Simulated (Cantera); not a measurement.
An isothermal, constant-pressure homogeneous reactor starts with 56.1 % CH4, 42.6 % CO2, 1.29 % N2, at 2075 K and 0.987 atm.

Computed with Cantera and GRI-Mech 3.0 (53 species, 325 reactions).

One state of this run: x CH4 = 0.000695; x CO2 = 4.68e-7; x HCO = 2.52e-7; x HO2 = <1e-12; x C2H2 = 0.0334; x CH3 = 4.99e-5. x: mole fraction; the columns are a selection and need not sum to one.

### Question
Which value of t (s) does it belong to?
A. 2.92
B. 6.00e-6
C. 2.22e-5
D. 8.23e-5

### Answer
A, 2.92
